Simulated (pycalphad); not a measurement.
All values are pycalphad results on the COST 507 light-alloy database (1999) (1 atm), not direct measurements. These are 1990s assessments: newer ones move some temperatures and phases. Phase fractions are per mole of atoms. Diffusion is slow at the low end, where real alloys seldom reach equilibrium.

Task: Give the equilibrium state of V-13.64Si (at.%) at 750 K.

Result: SIV3, fraction 0.569, with 23.9 Si at.%; bcc, fraction 0.431, with 0.06 Si at.%.

Task: Give the equilibrium state of V-13.64Si (at.%) at 2100 K.

Result: liquid, fraction 0.920, with 13.0 Si at.%; SIV3, fraction 0.080, with 20.5 Si at.%.

Database names, with the compositions (at.%) that they take in these runs: SIV3: V 75-80 Si 20-25.
